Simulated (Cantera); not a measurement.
A closed system holds: 1 mol Si3N4, 0.03 mol C, 0.018 mol H2.

Cantera equilibrium calculation (NASA polynomials, part measured and part estimated; ideal gas, pure solids and liquids). Candidate condensed phases: C, C6H6, C7H8, C8H18, Si, SiC, Si3N4; 105 gas species. Mutual solubility and eutectic melting of coexisting phases are not modelled. Rates play no part.

Stable condensed phases, one row left out:

```
T in °C \ P in Pa
               1     7.2      52     370    2700   19000  140000 1000000
   2377        A       A       A       A       B       B       C       C
   2277        A       A       A       A       B       C       C       C
   2177        A       A       A       A       B       C       C       C
   2077        A       A       A       B       C       C       C       D
   1977        A       A       A       C       C       C       C       E
   1777        A       A       C       C       C       C       E       E
   1677        A       C       C       C       C       E       E       E
   1577        A       C       C       C       D       E       E       F
```

A: gas only; B: Si; C: Si + SiC; D: Si + SiC + Si3N4; E: SiC + Si3N4; F: C + SiC + Si3N4.

**Question.** Give the row for 1877 °C.

**Answer.** 1: gas only; 7.2: gas only; 52: Si; 370: Si + SiC; 2700: Si + SiC; 19000: Si + SiC; 140000: Si + SiC + Si3N4; 1000000: SiC + Si3N4.
